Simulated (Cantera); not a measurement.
A freely propagating, adiabatic, planar premixed flame of C2H6 : O2 : N2 = 1 : 2.5 : 9.4 (molar parts), unburnt at 300 K and 1500 Torr; mixture-averaged transport, grid criteria slope 0.08 and curve 0.16, no radiation.

Computed with Cantera and GRI-Mech 3.0 (53 species, 325 reactions). Burning velocities carry a grid error of a few per cent, more on coarse grids.

Problem. What does this change do: C2H6 1 to 0.77 parts?

Solution. 
```tsv
quantity	before	after
laminar burning velocity	20.4 cm/s	37.4 cm/s
thermal thickness	0.340 mm	0.210 mm
peak x(C2H)	2.12e-6	1.94e-6
```

Problem. What does this change do: N2 9.4 to 7.3 parts?

Solution. 
```json
[
 {"quantity": "laminar burning velocity", "before": "20.4 cm/s", "after": "39.0 cm/s"},
 {"quantity": "thermal thickness", "before": "0.340 mm", "after": "0.203 mm"},
 {"quantity": "peak x(C2H)", "before": "2.12e-6", "after": "7.87e-6"}
]
```
